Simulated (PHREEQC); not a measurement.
## Acid mine or pickling water: speciation

Model water analysis in mmol/kgw, 25 °C, pH 1.89, pe 10.8:

```
constituent  mmol/kgw
-----------  --------
Na               3.19
K                2.67
Ca                6.3
Mg               1.46
Cl               6.81
S(6)             20.1
Li              0.186
F             0.00632
Mn(2)          0.0682
Cu(2)          0.0548
```

Valence states are taken as typed.

Computed with PHREEQC (ion-association model, phreeqc.dat).

Problem. Give the saturation index SI = log(IAP/K) of Fluorite (CaF2), Gypsum (CaSO4:2H2O), Sylvite (KCl), before anything precipitates. Which could form?

Solution. Fluorite -5.10; Gypsum -0.42; Sylvite -5.83. All of them are undersaturated. (pH 1.89.)

A positive SI says that a solid can form, not how fast.
